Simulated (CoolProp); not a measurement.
CHF3 (R23) at 298.63 K and 7.7 MPa flows at 0.12 m/s in a round tube of 12.7 mm bore and 0.25 µm roughness, fully developed (64/Re and Nu = 3.66 if laminar; Colebrook and Gnielinski if turbulent). Each further row changes one setting.

Model: reference Helmholtz-energy equation of state, Penoncello 2003, in CoolProp.

```csv
case,Reynolds number,Darcy friction factor,pressure drop (Pa/m),heat-transfer coefficient (W/(m² K)),mass flow (kg/h)
as stated,19200,0.0262,13.6,467,50.2
velocity 0.24 m/s,38500,0.0222,46.2,835,100
diameter 25.4 mm,38500,0.0222,5.77,417,201
```

Viscosity comes from a separate model (Shan 2000). Thermal conductivity comes from a separate model (Shan 2000).
